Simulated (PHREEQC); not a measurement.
# Buffer

Dissolve 0.25 mol/kgw NaH2PO4, 4.2e-05 mol/kgw Na2CO3 and 0.00094 mol/kgw NaCl at 30 °C. Closed to the air; pH follows from the charge balance.

All values are PHREEQC results (ion-association model, wateq4f.dat), not measurements.

Each row changes one thing in this solution. This is a speciation only: nothing precipitates in the calculation.

| case | pH | ionic strength (mol/kgw) | H3PO4 (mol/kgw) | HPO4-2 (mol/kgw) | NaHPO4- (mol/kgw) | HCO3- (mol/kgw) | SI of Halite (NaCl) | SI of Nahcolite (NaHCO3) |
|---|---|---|---|---|---|---|---|---|
| as made | 4.40 | 0.252 | 0.00107 | 0.00106 | 0.000141 | 6.96e-7 | -5.52 | -6.53 |
| NaCl from 0.00094 to 0.000188 mol/kgw | 4.40 | 0.251 | 0.00107 | 0.00106 | 0.000141 | 6.96e-7 | -6.22 | -6.53 |
| NaCl from 0.00094 to 9.4e-05 mol/kgw | 4.40 | 0.251 | 0.00107 | 0.00106 | 0.000141 | 6.96e-7 | ___ | -6.53 |
| temperature from 30 to 55 °C | ___ | 0.252 | 0.00133 | 0.00130 | 0.000162 | 8.02e-7 | -5.58 | ___ |
| Na2CO3 from 4.2e-05 to 8.4e-06 mol/kgw | 4.38 | 0.252 | 0.00110 | 0.00103 | 0.000137 | 1.35e-7 | -5.52 | -7.24 |
| diluted 2-fold with water | 4.47 | ___ | 0.000488 | 0.000526 | 4.42e-5 | 3.82e-7 | -6.07 | ___ |

Task: Some entries are withheld; supply them.

Result: 
- NaCl from 0.00094 to 9.4e-05 mol/kgw, SI of Halite (NaCl): -6.52
- temperature from 30 to 55 °C, pH: 4.41
- temperature from 30 to 55 °C, SI of Nahcolite (NaHCO3): -6.68
- diluted 2-fold with water, ionic strength (mol/kgw): 0.126
- diluted 2-fold with water, SI of Nahcolite (NaHCO3): -7.04

H3PO4, which wateq4f.dat lacks, is added to it with the constant of phreeqc.dat. Constants without temperature data keep their 25 °C values here.
